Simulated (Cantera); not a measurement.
## Counterflow diffusion flame

A counterflow diffusion flame at 0.632 atm, nozzles 20 mm apart: fuel side 77.5 % C2H6, 22.5 % N2 at 525 K, oxidiser side 18.0 % O2, 82.0 % N2 at 625 K, fuel mass flux 1.1 times the oxidiser's; mixture-averaged transport, no radiation.

Model: GRI-Mech 3.0 (53 species, 325 reactions), integrated in Cantera. GRI-Mech 3.0 has no aromatics or soot, which form on the fuel side of real flames. The maximum strain rate includes the flame's own expansion and is several times the mean.

```tsv
oxidiser flux (kg/m²/s)	max strain (1/s)	mean strain (1/s)	T max (K)	peak x OH	peak x H	peak x NO	peak x CO	peak x C2H2
0.16	219	42.9	1954	0.00644	0.00540	0.000190	0.0541	0.0329
0.23	304	61.6	1935	0.00634	0.00572	0.000172	0.0541	0.0311
0.32	410	85.8	1915	0.00617	0.00593	0.000152	0.0541	0.0291
0.46	569	123	1894	0.00595	0.00612	0.000129	0.0546	0.0268
0.65	778	174	1871	0.00566	0.00622	0.000105	0.0556	0.0243
0.93	1080	249	1841	0.00524	0.00615	7.75e-5	0.0572	0.0210
1.3	1450	348	1804	0.00467	0.00582	5.07e-5	0.0592	0.0172
```
x: mole fraction; the columns are a selection and need not sum to one.
